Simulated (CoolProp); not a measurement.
A single-stage vapour-compression cycle with the fluid: evaporating at 279.15 K (dew point), condensing at 349.15 K (bubble point), superheat 10 K, subcooling 8 K, compressor efficiency 0.65, no pressure losses. The same conditions are run with several fluids, on thermodynamics alone (safety and materials aside).

The numbers come from the reference Helmholtz-energy equation of state of each fluid (R142b: Lemmon 2006; vinyl chloride: Thol 2022; R1234ze(E): Thol 2016; n-perfluorobutane: Gao 2022; R11: Jacobsen 1992; n-perfluoropentane: Gao 2022) in CoolProp.

Question: Rank R142b, vinyl chloride, R1234ze(E), n-perfluorobutane, R11, n-perfluoropentane by cooling COP, highest first.

Answer: R11 (2.14), vinyl chloride (2.07), R142b (1.95), R1234ze(E) (1.74), n-perfluoropentane (1.40), n-perfluorobutane (1.17)

```json
[
 {"fluid": "R142b", "pressure ratio": "7.03", "discharge temperature (K)": "382.4", "refrigerating effect (kJ/kg)": "139", "volumetric capacity (kJ/m³)": "1100"},
 {"fluid": "vinyl chloride", "pressure ratio": "6.66", "discharge temperature (K)": "425.5", "refrigerating effect (kJ/kg)": "250", "volumetric capacity (kJ/m³)": "1460"},
 {"fluid": "R1234ze(E)", "pressure ratio": "6.85", "discharge temperature (K)": "371.1", "refrigerating effect (kJ/kg)": "100", "volumetric capacity (kJ/m³)": "1380"},
 {"fluid": "n-perfluorobutane", "pressure ratio": "7.63", "discharge temperature (K)": "349.2", "refrigerating effect (kJ/kg)": "30.8", "volumetric capacity (kJ/m³)": "446"},
 {"fluid": "R11", "pressure ratio": "9.19", "discharge temperature (K)": "401.3", "refrigerating effect (kJ/kg)": "138", "volumetric capacity (kJ/m³)": "416"},
 {"fluid": "n-perfluoropentane", "pressure ratio": "10.9", "discharge temperature (K)": "349.2", "refrigerating effect (kJ/kg)": "38.5", "volumetric capacity (kJ/m³)": "187"}
]
```

The compression ends wet for: n-perfluorobutane; n-perfluoropentane.
